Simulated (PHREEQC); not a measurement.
Part of a PHREEQC output (ion-association model, phreeqc.dat) (species under 1e-09 mol/kgw left out):

```
Initial solution 1.

-----------------------------Solution composition------------------------------

	Elements           Molality       Moles

	Cl                2.700e-01   2.700e-01
	F                 1.400e-01   1.400e-01
	K                 3.560e-01   3.560e-01
	P                 4.300e-02   4.300e-02

----------------------------Description of solution----------------------------

                                       pH  =   3.045      Charge balance
                                       pe  =   4.000
    Specific Conductance (µS/cm,  75°C)  = 85803
                        Density (g/cm³)  =   0.99335
                               Volume (L)  =   1.03731
                        Activity of water  =   0.986
                 Ionic strength (mol/kgw)  =   3.572e-01
                       Mass of water (kg)  =   1.000e+00
                 Total alkalinity (eq/kg)  =  -9.700e-02
                       Temperature (°C)  =  75.00
                  Electrical balance (eq)  =  -2.381e-16
 Percent error, 100*(Cat-|An|)/(Cat+|An|)  =  -0.00
                               Iterations  =   9
                                  Total H  = 1.111954e+02
                                  Total O  = 5.567822e+01

----------------------------Distribution of species----------------------------

                                               Log       Log       Log    mole V
   Species          Molality    Activity  Molality  Activity     Gamma  cm³/mol

   H+              1.188e-03   9.017e-04    -2.925    -3.045    -0.120      0.00
   H2O             5.551e+01   9.864e-01     1.744    -0.006     0.000     18.48
Cl            2.700e-01
   Cl-             2.700e-01   1.748e-01    -0.569    -0.757    -0.189     18.38
F             1.400e-01
   HF              7.824e-02   8.494e-02    -1.107    -1.071     0.036     13.82
   F-              3.718e-02   2.358e-02    -1.430    -1.628    -0.198     -1.56
   HF2-            1.229e-02   8.689e-03    -1.910    -2.061    -0.151     23.25
K             3.560e-01
   K+              3.560e-01   2.285e-01    -0.449    -0.641    -0.192     10.46
   KHPO4-          1.470e-06   1.014e-06    -5.833    -5.994    -0.162     37.07
P             4.300e-02
   H2PO4-          3.769e-02   2.598e-02    -1.424    -1.585    -0.162     33.12
   H3PO4           5.294e-03   5.748e-03    -2.276    -2.241     0.036     48.99
   HPO4-2          1.069e-05   2.274e-06    -4.971    -5.643    -0.672      6.72
   KHPO4-          1.470e-06   1.014e-06    -5.833    -5.994    -0.162     37.07

------------------------------Saturation indices-------------------------------

  Phase               SI** log IAP   log K(348 K,   1 atm)

  H2(g)           -14.29    -17.43   -3.13  H2
  H2O(g)           -0.43     -0.01    0.42  H2O
  O2(g)           -40.62    -43.72   -3.10  O2
  Sylvite          -2.51     -1.40    1.11  KCl

**For a gas, SI = log10(fugacity). Fugacity = pressure * phi / 1 atm.
  For ideal gases, phi = 1.
```

What share of the F does its main species hold, and what mean charge does dissolved F carry?

HF holds 56 % of the F; over all its species the charge per F is -0.35.

This is a speciation only: nothing precipitates in the calculation. Complexes and solids missing from the database can't appear. Constants without temperature data keep their 25 °C values here. Rows of some solids may be left out of the saturation table. The pe isn't typed and stays at its default of 4, so the indices of metals, sulfur and redox gases mean little. Solids whose constants lack an enthalpy keep their 25 °C log K in the table.
